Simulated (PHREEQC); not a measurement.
Part of a PHREEQC output (ion-association model, wateq4f.dat) (species under 1e-09 mol/kgw left out):

```
Initial solution 1.

-----------------------------Solution composition------------------------------

	Elements           Molality       Moles

	Cl                7.838e-01   7.838e-01
	Fe(3)             2.600e-01   2.600e-01
	Na                8.500e-03   8.500e-03
	Ni                1.900e-03   1.900e-03
	P                 8.500e-03   8.500e-03

----------------------------Description of solution----------------------------

                                       pH  =   1.936      Charge balance
                                       pe  =   4.000
                        Activity of water  =   0.986
                 Ionic strength (mol/kgw)  =   8.302e-01
                       Mass of water (kg)  =   1.000e+00
                 Total alkalinity (eq/kg)  =  -5.200e-01
                       Temperature (°C)  =  20.00
                  Electrical balance (eq)  =  -3.702e-11
 Percent error, 100*(Cat-|An|)/(Cat+|An|)  =  -0.00
                               Iterations  =  14
                                  Total H  = 1.110603e+02
                                  Total O  = 5.555567e+01

----------------------------Distribution of species----------------------------

                                               Log       Log       Log    mole V
   Species          Molality    Activity  Molality  Activity     Gamma  cm³/mol

   H+              1.545e-02   1.159e-02    -1.811    -1.936    -0.125      0.00
   H2O             5.551e+01   9.862e-01     1.744    -0.006     0.000     18.05
Cl            7.838e-01
   Cl-             5.285e-01   3.237e-01    -0.277    -0.490    -0.213     (0)
   FeCl+2          1.388e-01   2.529e-02    -0.858    -1.597    -0.739     (0)
   FeCl2+          5.601e-02   4.296e-02    -1.252    -1.367    -0.115     (0)
   FeCl3           1.149e-03   1.391e-03    -2.940    -2.857     0.083     (0)
   NiCl+           4.251e-04   3.261e-04    -3.371    -3.487    -0.115     (0)
   NiCl2           3.166e-04   3.833e-04    -3.500    -3.417     0.083     (0)
Fe(3)         2.600e-01
   FeCl+2          1.388e-01   2.529e-02    -0.858    -1.597    -0.739     (0)
   FeCl2+          5.601e-02   4.296e-02    -1.252    -1.367    -0.115     (0)
   Fe+3            4.052e-02   3.040e-03    -1.392    -2.517    -1.125     (0)
   FeH2PO4+2       8.494e-03   1.673e-03    -2.071    -2.776    -0.706     (0)
   FeOH+2          6.796e-03   1.238e-03    -2.168    -2.907    -0.739     (0)
   Fe2(OH)2+4      3.544e-03   5.093e-05    -2.451    -4.293    -1.842     (0)
   FeCl3           1.149e-03   1.391e-03    -2.940    -2.857     0.083     (0)
   Fe3(OH)4+5      3.705e-04   4.896e-07    -3.431    -6.310    -2.879     (0)
   Fe(OH)2+        4.321e-05   2.878e-05    -4.364    -4.541    -0.176     (0)
   FeHPO4+         1.103e-08   7.382e-09    -7.957    -8.132    -0.174     (0)
Na            8.500e-03
   Na+             8.500e-03   6.049e-03    -2.071    -2.218    -0.148     (0)
Ni            1.900e-03
   Ni+2            1.158e-03   4.011e-04    -2.936    -3.397    -0.461     (0)
   NiCl+           4.251e-04   3.261e-04    -3.371    -3.487    -0.115     (0)
   NiCl2           3.166e-04   3.833e-04    -3.500    -3.417     0.083     (0)
P             8.500e-03
   FeH2PO4+2       8.494e-03   1.673e-03    -2.071    -2.776    -0.706     (0)
   H2PO4-          3.070e-06   2.045e-06    -5.513    -5.689    -0.176     (0)
   H3PO4           2.712e-06   3.283e-06    -5.567    -5.484     0.083     (0)
   FeHPO4+         1.103e-08   7.382e-09    -7.957    -8.132    -0.174     (0)

------------------------------Saturation indices-------------------------------

  Phase               SI** log IAP   log K(293 K,   1 atm)

  Bunsenite       -12.28      0.47   12.75  NiO
  Fe(OH)2.7Cl.3     5.59      2.55   -3.04  Fe(OH)2.7Cl0.3
  Fe(OH)3(a)       -1.62      3.27    4.89  Fe(OH)3
  Goethite          4.10      3.28   -0.82  FeOOH
  H2(g)           -11.87    -15.00   -3.13  H2
  H2O(g)           -1.65     -0.01    1.64  H2O
  Halite           -4.28     -2.71    1.57  NaCl
  Hematite         10.19      6.56   -3.62  Fe2O3
  Maghemite         0.18      6.56    6.39  Fe2O3
  Ni(OH)2          -9.96      0.46   10.42  Ni(OH)2
  Ni3(PO4)2       -21.74    -53.04  -31.30  Ni3(PO4)2
  O2(g)           -61.18    -64.03   -2.85  O2
  Strengite         2.42    -23.96  -26.37  FePO4:2H2O

**For a gas, SI = log10(fugacity). Fugacity = pressure * phi / 1 atm.
  For ideal gases, phi = 1.
```

Task: What share of the Cl does its main species hold, and what mean charge does dissolved Cl carry?

Result: Cl- holds 67 % of the Cl; over all its species the charge per Cl is -0.25.

No solid was allowed to form. Saturation is exceeded, for instance for Strengite, Hematite (slow to form); the values hold only as long as no solid forms. Ionic strength above about 0.7 mol/kgw puts this run outside the model's range. Species that the database lacks are ignored. H3PO4, which wateq4f.dat lacks, is added to it with the constant of phreeqc.dat. The database has no phosphate complexes of Ni. Rows of some solids may be left out of the saturation table. The pe isn't typed and stays at its default of 4, so the indices of metals, sulfur and redox gases mean little.
